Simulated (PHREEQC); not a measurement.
PHREEQC input (ion-association model, phreeqc.dat):

```
SOLUTION 1
  temp 25
  units mol/kgw
  pH 7 charge
  S(6) 0.110088
  Zn 0.096
  Na 0.000176
END
```

Output (species under 1e-08 mol/kgw left out):

```
Initial solution 1.

-----------------------------Solution composition------------------------------

	Elements           Molality       Moles

	Na                1.760e-04   1.760e-04
	S(6)              1.101e-01   1.101e-01
	Zn                9.600e-02   9.600e-02

----------------------------Description of solution----------------------------

                                       pH  =   1.982      Charge balance
                                       pe  =   4.000
    Specific Conductance (µS/cm,  25°C)  = 11246
                        Density (g/cm³)  =   1.01320
                               Volume (L)  =   1.00363
                        Activity of water  =   0.997
                 Ionic strength (mol/kgw)  =   2.115e-01
                       Mass of water (kg)  =   1.000e+00
                 Total alkalinity (eq/kg)  =  -2.800e-02
                       Temperature (°C)  =  25.00
                  Electrical balance (eq)  =   1.473e-09
 Percent error, 100*(Cat-|An|)/(Cat+|An|)  =   0.00
                               Iterations  =  10
                                  Total H  = 1.110404e+02
                                  Total O  = 5.594657e+01

----------------------------Distribution of species----------------------------

                                               Log       Log       Log    mole V
   Species          Molality    Activity  Molality  Activity     Gamma  cm³/mol

   H+              1.311e-02   1.043e-02    -1.882    -1.982    -0.099      0.00
   H2O             5.551e+01   9.972e-01     1.744    -0.001     0.000     18.07
Na            1.760e-04
   Na+             1.668e-04   1.243e-04    -3.778    -3.905    -0.128     -0.92
   NaSO4-          9.169e-06   6.810e-06    -5.038    -5.167    -0.129     17.68
S(6)          1.101e-01
   SO4-2           3.816e-02   1.093e-02    -1.418    -1.961    -0.543     16.13
   ZnSO4           3.547e-02   3.723e-02    -1.450    -1.429     0.021     21.71
   HSO4-           1.489e-02   1.108e-02    -1.827    -1.955    -0.128     40.66
   Zn(SO4)2-2      1.078e-02   3.308e-03    -1.967    -2.480    -0.513     -9.95
   NaSO4-          9.169e-06   6.810e-06    -5.038    -5.167    -0.129     17.68
Zn            9.600e-02
   Zn+2            4.975e-02   1.453e-02    -1.303    -1.838    -0.534    -24.47
   ZnSO4           3.547e-02   3.723e-02    -1.450    -1.429     0.021     21.71
   Zn(SO4)2-2      1.078e-02   3.308e-03    -1.967    -2.480    -0.513     -9.95

------------------------------Saturation indices-------------------------------

  Phase               SI** log IAP   log K(298 K,   1 atm)

  H2(g)           -12.01    -15.11   -3.10  H2
  H2O(g)           -1.50     -0.00    1.50  H2O
  O2(g)           -59.26    -62.16   -2.89  O2
  Zn(OH)2(e)       -9.38      2.12   11.50  Zn(OH)2

**For a gas, SI = log10(fugacity). Fugacity = pressure * phi / 1 atm.
  For ideal gases, phi = 1.
```

Precipitation was switched off in this run. Species that the database lacks are ignored. Rows of some solids may be left out of the saturation table. The pe isn't typed and stays at its default of 4, so the indices of metals, sulfur and redox gases mean little. The printed conductance leaves out ions that have no diffusion coefficient in the database.
